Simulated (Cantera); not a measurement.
A perfectly stirred reactor is fed with 0.559 % C2H6, 2.99 % O2, 96.5 % N2, at 500000 Pa; it is held at 1275 K, and followed from long to short residence time.

Computed with Cantera and GRI-Mech 3.0 (53 species, 325 reactions). The temperature is held fixed by assumption; the heat of reaction is taken as removed at once.

Problem. Predict: x(C2H6) at τ = 3.30 s; x(O2) at τ = 3.30 s; x(C2H4) at τ = 3.30 s; x(C2H6) at τ = 78.0 ms; x(O2) at τ = 78.0 ms; x(C2H4) at τ = 78.0 ms; x(HCN) at τ = 78.0 ms; x(CH2) at τ = 78.0 ms.

Solution. 
| Quantity | Result |
|---|---|
| x(C2H6) at τ = 3.30 s | 4.99e-7 |
| x(O2) at τ = 3.30 s | 0.0103 |
| x(C2H4) at τ = 3.30 s | 1.89e-6 |
| x(C2H6) at τ = 78.0 ms | 7.40e-6 |
| x(O2) at τ = 78.0 ms | 0.0107 |
| x(C2H4) at τ = 78.0 ms | 1.88e-5 |
| x(HCN) at τ = 78.0 ms | 1.66e-9 |
| x(CH2) at τ = 78.0 ms | 3.26e-9 |
